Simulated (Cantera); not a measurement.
# Equilibrium for hydrogen reduction and annealing atmospheres: FeS2 + H2 + N2

Charge: 1 mol FeS2, a varied amount of H2, 98 mol N2, equilibrated at 0.0825 Torr.

Equilibrium computed with Cantera from the NASA thermochemical tables; the gas is ideal and each condensed phase is pure. Candidate condensed phases: Fe, FeS, FeS2, S; 16 gas species. Metal and sulfide melt together well below either melting point, which pure phases cannot show. Mutual solubility and eutectic melting of coexisting phases are not modelled. FeS: taken at fixed stoichiometry. The numbers say what is thermodynamically allowed, not how fast it happens.

Map the stable condensed phases over T = 773, 873, 973, 1073, 1173, 1273, 1373, 1473, 1573, 1673, 1773, 1873, 1973, 2073 K and n(H2) in mol = 100, 370, 640, 920, 1200, 1500, 1700, 2000.


```
T in K \ n(H2) in mol
          100  370  640  920 1200 1500 1700 2000
   2073     A    A    A    A    A    A    A    A
   1973     A    A    A    A    A    A    A    A
   1873     A    A    A    A    A    A    A    A
   1773     A    A    A    A    A    A    A    A
   1673     A    A    A    A    A    A    A    A
   1573     A    A    A    A    A    A    A    A
   1473     B    B    B    B    B    A    A    A
   1373     B    B    B    B    B    B    B    B
   1273     C    B    B    B    B    B    B    B
   1173     D    C    B    B    B    B    B    B
   1073     D    D    C    C    B    B    B    B
    973     D    D    D    D    C    C    C    C
    873     D    D    D    D    D    D    D    D
    773     D    D    D    D    D    D    D    D
```
A: gas only; B: Fe; C: Fe + FeS; D: FeS.
